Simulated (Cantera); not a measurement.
## Ignition delay

Mixture: 10.6 % C2H4, 18.7 % O2, 70.6 % N2, at 2.57 atm, adiabatic and at constant volume. Ignition delay is the time to a rise of 400 K.

Model: GRI-Mech 3.0 (53 species, 325 reactions), integrated in Cantera. GRI-Mech 3.0 was tuned for natural gas; its chemistry of ethylene as a main component is partial and can be far from experiment.

```
T0 (K)  delay (ms)
------  ----------
1050          53.2
1100          12.8
1150          2.74
1200         0.679
1250         0.203
1300        0.0740
1350        0.0365
1400        0.0225
```

```
Property                                                 Value
--------------------------------------------------  ----------
apparent activation energy between 1300 and 1400 K  180 kJ/mol
```
